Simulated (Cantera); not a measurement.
Input (Python, Cantera) and output of one run.

```python
import numpy as np
import cantera as ct

gas_names = """
    O2 CL2
""".split()
cond_names = """
    Ca(L) CaCL2(L) CaO(s)
""".split()


# ... load() reads the species with a 1 bar reference pressure and builds the phases ...
species = {s.name: s for s in load("nasa_gas.yaml", gas_names) + load("nasa_condensed.yaml", cond_names)}
T = 1600
g = {n: (s.thermo.h(T) - T * s.thermo.s(T)) / (ct.gas_constant * T * np.log(10)) for n, s in species.items()}
valid = cond_names  # the entries whose range holds T


def stable(la, lb):
    # potentials (over RT ln 10) of the two non-metals from log10 p(O2) and log10 p(CL2) in bar
    mu = {}
    mu["O"] = (g["O2"] + la) / 2
    mu["Cl"] = (g["CL2"] + lb) / 2
    cost = {}
    for n in valid:
        c = species[n].composition
        cost[n] = (g[n] - sum(c.get(e, 0) * m for e, m in mu.items())) / c["Ca"]
    return min(cost, key=cost.get)


results = []
for lb in [0, -2.3, -4.7, -7, -9.3, -11.7, -14, -16.3, -18.7, -21]:
    row = [stable(la, lb) for la in [-8, -7.5, -7.1, -6.6, -6.1, -5.6, -5.2, -4.7, -4.2, -3.7, -3.3, -2.8, -2.3, -1.8, -1.4, -0.9, -0.4, 0.1, 0.5, 1]]
    results.append(row)
    print(f"{lb:6.1f}  " + " ".join(f"{valid.index(n):x}" for n in row))
print("key: " + ", ".join(f"{i:x} {n}" for i, n in enumerate(valid)))
```

It prints:

```
   0.0  1 1 1 1 1 1 1 1 1 1 1 1 1 1 1 1 1 1 1 1
  -2.3  1 1 1 1 1 1 1 1 1 1 1 1 1 1 1 1 1 1 1 1
  -4.7  1 1 1 1 1 1 1 1 1 1 1 1 2 2 2 2 2 2 2 2
  -7.0  1 1 2 2 2 2 2 2 2 2 2 2 2 2 2 2 2 2 2 2
  -9.3  2 2 2 2 2 2 2 2 2 2 2 2 2 2 2 2 2 2 2 2
 -11.7  2 2 2 2 2 2 2 2 2 2 2 2 2 2 2 2 2 2 2 2
 -14.0  2 2 2 2 2 2 2 2 2 2 2 2 2 2 2 2 2 2 2 2
 -16.3  2 2 2 2 2 2 2 2 2 2 2 2 2 2 2 2 2 2 2 2
 -18.7  2 2 2 2 2 2 2 2 2 2 2 2 2 2 2 2 2 2 2 2
 -21.0  2 2 2 2 2 2 2 2 2 2 2 2 2 2 2 2 2 2 2 2
key: 0 Ca(L), 1 CaCL2(L), 2 CaO(s)
```

Cantera with NASA thermochemical tables; ideal gases at 1 bar, condensed phases pure. Not in the tables: oxide halides.
